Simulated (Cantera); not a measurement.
A closed system holds: 1 mol CCl4, 0.36 mol H2, at 1700 °C and 0.680 bar.

These are equilibrium values from Cantera (NASA tables, ideal gas, pure condensed phases), not measurements of a reactor. Candidate condensed phases: C, C6H6, C7H8, C8H18; 91 gas species. Equilibrium is a limit: real reactors are often held back by kinetics, nucleation or transport.

Base state: Cl 0.451, Cl2 0.313, HCl 0.236, C2Cl2 0.000172, CCl2 1.52e-5 (mole fractions); condensed: C(graphite).

What changes in the equilibrium state with this change: pressure from 0.680 bar to 0.150 bar?


| species | before | after |
|---|---|---|
| Cl | 0.451 | 0.650 |
| HCl | 0.236 | 0.206 |
| Cl2 | 0.313 | 0.144 |
| C2Cl2 | 0.000172 | 7.91e-5 |
| CCl2 | 1.52e-5 | 7.00e-6 |
| C(graphite), mol | 0.999 | 0.999 |
